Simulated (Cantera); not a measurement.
What does this Cantera script print?

```python
import numpy as np
import cantera as ct

gas = ct.Solution("gri30.yaml")
gas.TPX = 1000, 260000, {'C2H4': 0.0014, 'O2': 0.01, 'N2': 1}
reactor = ct.IdealGasConstPressureReactor(gas, energy="off", clone=False)
net = ct.ReactorNet([reactor])
net.rtol, net.atol = 1e-08, 1e-18
show = ['C2H4', 'O2', 'CH2CO', 'CH3', 'O', 'NO2']
times = np.geomspace(9e-05, 8, 12)

steps = ct.SolutionArray(gas, extra=["t"])
rows = []
print(f"{'t/s':>10s}{'T/K':>9s}{'P/Pa':>11s}" + "".join(f"{s:>11s}" for s in show))
for t in times:
    while net.time < t:
        t_next = net.step()
        steps.append(gas.state, t=t_next)
    rows.append([np.interp(t, steps.t, y) for y in (steps.T, steps.P, *steps(*show).X.T)])
    print(f"{t:10.3e}{rows[-1][0]:9.1f}{rows[-1][1]:11.4g}" + "".join(f"{x:11.3e}" for x in rows[-1][2:]))
rate = np.gradient(steps.T, steps.t)
print("integrator steps:", len(steps.t))
if steps.T.max() > steps.T[0] + 200:
    print(f"time of steepest temperature rise: {steps.t[rate.argmax()]:.4e} s")
gas.TPX = 1000, 260000, {'C2H4': 0.0014, 'O2': 0.01, 'N2': 1}
gas.equilibrate("TP")
print(f"equilibrium (TP): T = {gas.T:.1f} K  " + "  ".join(f"{s} {gas[s].X[0]:.3e}" for s in show))
```

It prints:

```
       t/s      T/K       P/Pa       C2H4         O2      CH2CO        CH3          O        NO2
 9.000e-05   1000.0    2.6e+05  1.384e-03  9.887e-03  8.198e-17  5.688e-17  5.533e-18  7.004e-38
 2.536e-04   1000.0    2.6e+05  1.384e-03  9.887e-03  2.899e-16  1.985e-16  6.000e-18  7.835e-37
 7.146e-04   1000.0    2.6e+05  1.384e-03  9.887e-03  9.024e-16  5.998e-16  6.272e-18  7.467e-36
 2.013e-03   1000.0    2.6e+05  1.384e-03  9.887e-03  2.769e-15  1.695e-15  6.928e-18  6.861e-35
 5.673e-03   1000.0    2.6e+05  1.384e-03  9.887e-03  8.998e-15  4.546e-15  8.685e-18  6.088e-34
 1.599e-02   1000.0    2.6e+05  1.384e-03  9.887e-03  3.372e-14  1.117e-14  1.308e-17  6.883e-33
 4.504e-02   1000.0    2.6e+05  1.384e-03  9.887e-03  1.519e-13  2.573e-14  2.467e-17  1.227e-31
 1.269e-01   1000.0    2.6e+05  1.384e-03  9.887e-03  1.008e-12  9.273e-14  8.590e-17  6.298e-30
 3.576e-01   1000.0    2.6e+05  1.384e-03  9.887e-03  3.083e-11  2.267e-12  2.091e-15  6.731e-27
 1.008e+00   1000.0    2.6e+05  1.829e-05  6.856e-03  1.270e-05  5.297e-08  7.767e-08  1.174e-11
 2.839e+00   1000.0    2.6e+05  3.657e-12  6.351e-03  1.099e-09  2.011e-10  4.553e-08  1.001e-10
 8.000e+00   1000.0    2.6e+05  4.861e-17  6.011e-03  2.003e-14  5.093e-13  2.400e-08  5.011e-10
integrator steps: 1772
equilibrium (TP): T = 1000.0 K  C2H4 6.231e-72  O2 5.732e-03  CH2CO 3.291e-53  CH3 1.716e-47  O 7.431e-12  NO2 8.317e-08
```

Computed with Cantera and GRI-Mech 3.0 (53 species, 325 reactions). GRI-Mech 3.0 was tuned for natural gas; its chemistry of ethylene as a main component is partial and can be far from experiment.
